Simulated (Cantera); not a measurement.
**Ignition delay**

Mixture: C₂H₄ : O₂ : N₂ = 1 : 3.03 : 11.4 (molar parts), equivalence ratio 0.99, at 600000 Pa, adiabatic and at constant pressure. Ignition delay is the time to a rise of 400 K.

Computed with Cantera and GRI-Mech 3.0 (53 species, 325 reactions). GRI-Mech 3.0 was tuned for natural gas; its chemistry of ethylene as a main component is partial and can be far from experiment.

| T0 (K) | delay (ms) |
|---|---|
| 1100 | 11.7 |
| 1200 | 0.794 |
| 1300 | 0.0801 |
| 1400 | 0.0167 |
| 1500 | 0.00757 |
| 1600 | 0.00453 |
| 1700 | 0.00308 |

```yaml
apparent activation energy between 1500 and 1700 K: 95 kJ/mol
```
